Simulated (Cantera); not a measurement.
An adiabatic, constant-pressure homogeneous reactor starts with C2H4 : O2 : N2 = 1 : 3 : 11.3 (molar parts), equivalence ratio 1.0, at 1175 K and 0.400 bar.

Cantera simulation using GRI-Mech 3.0 (53 species, 325 reactions); the numbers are that mechanism's predictions, not measurements. GRI-Mech 3.0 was tuned for natural gas; its chemistry of ethylene as a main component is partial and can be far from experiment.

Q: Predict: time of steepest temperature rise; temperature at 2.00 s; equilibrium temperature; x(O2) at 2.00 s; x(NO2) at 2.00 s.

A: 
```
Quantity                                                            Result
---------------------------------  ---------------------------------------
time of steepest temperature rise                                 0.751 ms
temperature at 2.00 s                                               2638 K
equilibrium temperature                                             2638 K
x(O2) at 2.00 s                      0.0231 (gas-phase equilibrium 0.0231)
x(NO2) at 2.00 s                   1.48e-6 (gas-phase equilibrium 1.48e-6)
```
